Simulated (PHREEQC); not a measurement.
PHREEQC input (ion-association model, wateq4f.dat):

```
SOLUTION 1
  temp 25
  units mmol/kgw
  pH 7 charge
  As(5) 0.4
  Na 0.8
  Cl 123
  Fe(3) 41
END
```

Output (species under 1e-10 mol/kgw left out):

```
Initial solution 1.

-----------------------------Solution composition------------------------------

	Elements           Molality       Moles

	As(5)             4.000e-04   4.000e-04
	Cl                1.230e-01   1.230e-01
	Fe(3)             4.100e-02   4.100e-02
	Na                8.000e-04   8.000e-04

----------------------------Description of solution----------------------------

                                       pH  =   2.006      Charge balance
                                       pe  =   4.000
                        Activity of water  =   0.997
                 Ionic strength (mol/kgw)  =   1.894e-01
                       Mass of water (kg)  =   1.000e+00
                 Total alkalinity (eq/kg)  =  -8.160e-02
                       Temperature (°C)  =  25.00
                  Electrical balance (eq)  =   2.940e-10
 Percent error, 100*(Cat-|An|)/(Cat+|An|)  =   0.00
                               Iterations  =  12
                                  Total H  = 1.110388e+02
                                  Total O  = 5.552078e+01

----------------------------Distribution of species----------------------------

                                               Log       Log       Log    mole V
   Species          Molality    Activity  Molality  Activity     Gamma  cm³/mol

   H+              1.233e-02   9.858e-03    -1.909    -2.006    -0.097      0.00
   H2O             5.551e+01   9.973e-01     1.744    -0.001     0.000     18.07
As(5)         4.000e-04
   H3AsO4          2.340e-04   2.444e-04    -3.631    -3.612     0.019     (0)
   H2AsO4-         1.660e-04   1.243e-04    -3.780    -3.906    -0.126     (0)
   HAsO4-2         2.775e-09   8.721e-10    -8.557    -9.059    -0.503     (0)
Cl            1.230e-01
   Cl-             1.059e-01   7.583e-02    -0.975    -1.120    -0.145     (0)
   FeCl+2          1.339e-02   4.063e-03    -1.873    -2.391    -0.518     (0)
   FeCl2+          1.838e-03   1.376e-03    -2.736    -2.861    -0.126     (0)
   FeCl3           9.991e-06   1.044e-05    -5.000    -4.981     0.019     (0)
Fe(3)         4.100e-02
   FeCl+2          1.339e-02   4.063e-03    -1.873    -2.391    -0.518     (0)
   Fe+3            1.326e-02   1.774e-03    -1.877    -2.751    -0.874     (0)
   FeOH+2          3.818e-03   1.159e-03    -2.418    -2.936    -0.518     (0)
   Fe2(OH)2+4      3.707e-03   3.616e-05    -2.431    -4.442    -2.011     (0)
   FeCl2+          1.838e-03   1.376e-03    -2.736    -2.861    -0.126     (0)
   Fe3(OH)4+5      4.066e-04   2.933e-07    -3.391    -6.533    -3.142     (0)
   Fe(OH)2+        5.181e-05   3.883e-05    -4.286    -4.411    -0.125     (0)
   FeCl3           9.991e-06   1.044e-05    -5.000    -4.981     0.019     (0)
   Fe(OH)3         4.845e-10   5.060e-10    -9.315    -9.296     0.019     (0)
Na            8.000e-04
   Na+             8.000e-04   5.972e-04    -3.097    -3.224    -0.127     (0)

------------------------------Saturation indices-------------------------------

  Phase               SI** log IAP   log K(298 K,   1 atm)

  As2O5(cr)       -15.45     -7.22    8.23  As2O5
  Fe(OH)2.7Cl.3     5.37      2.33   -3.04  Fe(OH)2.7Cl0.3
  Fe(OH)3(a)       -1.63      3.26    4.89  Fe(OH)3
  Goethite          4.27      3.27   -1.00  FeOOH
  H2(g)           -12.01    -15.16   -3.15  H2
  H2O(g)           -1.51     -0.00    1.51  H2O
  Halite           -5.93     -4.34    1.58  NaCl
  Hematite         10.54      6.53   -4.01  Fe2O3
  Maghemite         0.15      6.53    6.39  Fe2O3
  O2(g)           -59.17    -62.06   -2.89  O2
  Scorodite        -1.21    -21.46  -20.25  FeAsO4:2H2O

**For a gas, SI = log10(fugacity). Fugacity = pressure * phi / 1 atm.
  For ideal gases, phi = 1.
```

No solid was allowed to form. The solution is supersaturated, for example in Hematite (slow to form), Goethite (slow to form), so a real one may precipitate; this is no full list. The database's scorodite may be far more soluble than the real mineral, and it has no iron arsenate complexes; the constant wasn't checked at its source. Rows of some solids may be left out of the saturation table. The pe isn't typed and stays at its default of 4, so the indices of metals, sulfur and redox gases mean little.
